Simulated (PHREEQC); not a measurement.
Part of a PHREEQC output (ion-association model, phreeqc.dat) (species under 1e-09 mol/kgw left out):

```
Initial solution 1.

-----------------------------Solution composition------------------------------

	Elements           Molality       Moles

	C(4)              4.100e-03   4.100e-03
	K                 4.100e-03   4.100e-03

----------------------------Description of solution----------------------------

                                       pH  =   8.271      Charge balance
                                       pe  =   4.000
    Specific Conductance (µS/cm,  25°C)  = 463
                        Density (g/cm³)  =   0.99731
                               Volume (L)  =   1.00310
                        Activity of water  =   1.000
                 Ionic strength (mol/kgw)  =   4.143e-03
                       Mass of water (kg)  =   1.000e+00
                 Total alkalinity (eq/kg)  =   4.100e-03
                       Total CO2 (mol/kg)  =   4.100e-03
                       Temperature (°C)  =  25.00
                  Electrical balance (eq)  =   1.869e-16
 Percent error, 100*(Cat-|An|)/(Cat+|An|)  =   0.00
                               Iterations  =   6
                                  Total H  = 1.110164e+02
                                  Total O  = 5.551847e+01

----------------------------Distribution of species----------------------------

                                               Log       Log       Log    mole V
   Species          Molality    Activity  Molality  Activity     Gamma  cm³/mol

   OH-             2.028e-06   1.890e-06    -5.693    -5.724    -0.031     -4.07
   H+              5.705e-09   5.354e-09    -8.244    -8.271    -0.028      0.00
   H2O             5.551e+01   9.999e-01     1.744    -0.000     0.000     18.07
C(4)          4.100e-03
   HCO3-           4.012e-03   3.749e-03    -2.397    -2.426    -0.029     24.72
   CO2             4.509e-05   4.513e-05    -4.346    -4.345     0.000     34.43
   CO3-2           4.307e-05   3.283e-05    -4.366    -4.484    -0.118     -5.15
K             4.100e-03
   K+              4.100e-03   3.822e-03    -2.387    -2.418    -0.031      9.04

------------------------------Saturation indices-------------------------------

  Phase               SI** log IAP   log K(298 K,   1 atm)

  CO2(g)           -2.88     -4.35   -1.47  CO2
  H2(g)           -24.59    -27.69   -3.10  H2
  H2O(g)           -1.50     -0.00    1.50  H2O
  O2(g)           -34.10    -36.99   -2.89  O2

**For a gas, SI = log10(fugacity). Fugacity = pressure * phi / 1 atm.
  For ideal gases, phi = 1.
```

Q: What share of the C does its main species hold, and what mean charge does dissolved C carry?

A: HCO3- holds 98 % of the C; over all its species the charge per C is -1.00.

No solid was allowed to form. Species that the database lacks are ignored. Rows of some solids may be left out of the saturation table. The pe isn't typed and stays at its default of 4, so the indices of metals, sulfur and redox gases mean little.
